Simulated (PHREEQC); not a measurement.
PHREEQC input (ion-association model, wateq4f.dat):

```
SOLUTION 1
  temp 89
  units mol/kgw
  pH 7 charge
  As(3) 0.061
  C(4) 0.0065
  Na 0.0065
END
```

Output (species under 1e-12 mol/kgw left out):

```
Initial solution 1.

-----------------------------Solution composition------------------------------

	Elements           Molality       Moles

	As(3)             6.100e-02   6.100e-02
	C(4)              6.500e-03   6.500e-03
	Na                6.500e-03   6.500e-03

----------------------------Description of solution----------------------------

                                       pH  =   6.741      Charge balance
                                       pe  =   4.000
                        Activity of water  =   0.999
                 Ionic strength (mol/kgw)  =   6.486e-03
                       Mass of water (kg)  =   1.000e+00
                 Total alkalinity (eq/kg)  =   6.500e-03
                       Total CO2 (mol/kg)  =   6.500e-03
                       Temperature (°C)  =  89.00
                  Electrical balance (eq)  =   2.196e-16
 Percent error, 100*(Cat-|An|)/(Cat+|An|)  =   0.00
                               Iterations  =   8
                                  Total H  = 1.111983e+02
                                  Total O  = 5.570690e+01

----------------------------Distribution of species----------------------------

                                               Log       Log       Log    mole V
   Species          Molality    Activity  Molality  Activity     Gamma  cm³/mol

   OH-             2.164e-06   1.960e-06    -5.665    -5.708    -0.043     (0)
   H+              1.982e-07   1.817e-07    -6.703    -6.741    -0.038      0.00
   H2O             5.551e+01   9.987e-01     1.744    -0.001     0.000     18.65
As(3)         6.100e-02
   H3AsO3          5.919e-02   5.927e-02    -1.228    -1.227     0.001     (0)
   H2AsO3-         1.814e-03   1.645e-03    -2.741    -2.784    -0.042     (0)
   H4AsO3+         5.883e-09   5.336e-09    -8.230    -8.273    -0.042     (0)
   HAsO3-2         2.588e-10   1.752e-10    -9.587    -9.757    -0.169     (0)
C(4)          6.500e-03
   HCO3-           4.660e-03   4.240e-03    -2.332    -2.373    -0.041     (0)
   CO2             1.821e-03   1.824e-03    -2.740    -2.739     0.001     (0)
   NaHCO3          1.402e-05   1.404e-05    -4.853    -4.853     0.001     (0)
   NaCO3-          2.948e-06   2.682e-06    -5.531    -5.571    -0.041     (0)
   CO3-2           2.502e-06   1.716e-06    -5.602    -5.766    -0.164     (0)
Na            6.500e-03
   Na+             6.483e-03   5.887e-03    -2.188    -2.230    -0.042     (0)
   NaHCO3          1.402e-05   1.404e-05    -4.853    -4.853     0.001     (0)
   NaCO3-          2.948e-06   2.682e-06    -5.531    -5.571    -0.041     (0)

------------------------------Saturation indices-------------------------------

  Phase               SI** log IAP   log K(362 K,   1 atm)

  Arsenolite       -2.00     -2.45   -0.45  As2O3
  As_native       -24.48    -33.45   -8.97  As
  Claudetite       -1.99     -2.45   -0.46  As2O3
  CO2(g)           -0.80     -2.74   -1.94  CO2
  H2(g)           -21.48    -24.86   -3.38  H2
  H2O(g)           -0.15     -0.00    0.15  H2O
  Nahcolite        -4.54     -4.60   -0.07  NaHCO3
  Natron          -10.96    -10.23    0.73  Na2CO3:10H2O
  O2(g)           -22.55    -25.66   -3.11  O2
  Thermonatrite    -9.99    -10.23   -0.24  Na2CO3:H2O
  Trona           -11.70    -14.83   -3.13  NaHCO3:Na2CO3:2H2O

**For a gas, SI = log10(fugacity). Fugacity = pressure * phi / 1 atm.
  For ideal gases, phi = 1.
```

No solid was allowed to form. Away from 25 °C the constants follow the database's enthalpies or fits; those with neither stay at their 25 °C values. Rows of some solids may be left out of the saturation table. The pe isn't typed and stays at its default of 4, so the indices of metals, sulfur and redox gases mean little. Solids whose constants lack an enthalpy keep their 25 °C log K in the table.
